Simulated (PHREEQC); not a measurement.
Consider water at 85 °C with 120 mmol/kgw CuSO4, 8.1 mmol/kgw NiCl2, 0.032 mmol/kgw BaBr2 and 140 mmol/kgw Mg(NO3)2. Closed to the air; pH follows from the charge balance.

All values are PHREEQC results (ion-association model, wateq4f.dat), not measurements.

Task: The ionic strength comes out as 0.549 mol/kgw. What activity coefficients do CuOH+, Br-, HSO4-, Cl-, Mg+2 get?

Result: CuOH+ 0.61, Br- 0.71, HSO4- 0.63, Cl- 0.60, Mg+2 0.25.

This is a speciation only: nothing precipitates in the calculation. Examples of supersaturated solids here: Barite, Atacamite. Others may be too. At this temperature some constants are extrapolated from 25 °C, and those without enthalpy data are left unchanged.
